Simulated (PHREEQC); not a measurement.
Part of a PHREEQC output (ion-association model, phreeqc.dat) (species under 1e-09 mol/kgw left out):

```
Initial solution 1.

-----------------------------Solution composition------------------------------

	Elements           Molality       Moles

	K                 3.700e-03   3.700e-03
	Na                7.200e-03   7.200e-03
	P                 7.300e-03   7.300e-03

----------------------------Description of solution----------------------------

                                       pH  =   6.920      Charge balance
                                       pe  =   4.000
    Specific Conductance (µS/cm,  73°C)  = 2272
                        Density (g/cm³)  =   0.97685
                               Volume (L)  =   1.02474
                        Activity of water  =   1.000
                 Ionic strength (mol/kgw)  =   1.441e-02
                       Mass of water (kg)  =   1.000e+00
                 Total alkalinity (eq/kg)  =   3.600e-03
                       Temperature (°C)  =  73.00
                  Electrical balance (eq)  =   1.001e-14
 Percent error, 100*(Cat-|An|)/(Cat+|An|)  =   0.00
                               Iterations  =   8
                                  Total H  = 1.110234e+02
                                  Total O  = 5.553542e+01

----------------------------Distribution of species----------------------------

                                               Log       Log       Log    mole V
   Species          Molality    Activity  Molality  Activity     Gamma  cm³/mol

   OH-             1.778e-06   1.552e-06    -5.750    -5.809    -0.059     -4.21
   H+              1.348e-07   1.203e-07    -6.870    -6.920    -0.049      0.00
   H2O             5.551e+01   9.997e-01     1.744    -0.000     0.000     18.46
K             3.700e-03
   K+              3.685e-03   3.218e-03    -2.434    -2.492    -0.059      9.98
   KHPO4-          1.511e-05   1.330e-05    -4.821    -4.876    -0.055     35.75
Na            7.200e-03
   Na+             7.170e-03   6.293e-03    -2.144    -2.201    -0.057      0.10
   NaHPO4-         2.954e-05   2.601e-05    -4.530    -4.585    -0.055     33.86
P             7.300e-03
   H2PO4-          3.702e-03   3.258e-03    -2.432    -2.487    -0.055     31.80
   HPO4-2          3.554e-03   2.120e-03    -2.449    -2.674    -0.224      3.99
   NaHPO4-         2.954e-05   2.601e-05    -4.530    -4.585    -0.055     33.86
   KHPO4-          1.511e-05   1.330e-05    -4.821    -4.876    -0.055     35.75
   H3PO4           9.420e-08   9.451e-08    -7.026    -7.025     0.001     48.95
   PO4-3           6.042e-08   1.814e-08    -7.219    -7.741    -0.523    -28.50

------------------------------Saturation indices-------------------------------

  Phase               SI** log IAP   log K(346 K,   1 atm)

  H2(g)           -22.03    -25.17   -3.13  H2
  H2O(g)           -0.46     -0.00    0.46  H2O
  O2(g)           -25.61    -28.70   -3.09  O2

**For a gas, SI = log10(fugacity). Fugacity = pressure * phi / 1 atm.
  For ideal gases, phi = 1.
```

### Question
What share of the P does its main species hold, and what mean charge does dissolved P carry?

### Answer
H2PO4- holds 51 % of the P; over all its species the charge per P is -1.49.

This is a speciation only: nothing precipitates in the calculation. Away from 25 °C the constants follow the database's enthalpies or fits; those with neither stay at their 25 °C values. Rows of some solids may be left out of the saturation table. The pe isn't typed and stays at its default of 4, so the indices of metals, sulfur and redox gases mean little. Solids whose constants lack an enthalpy keep their 25 °C log K in the table.
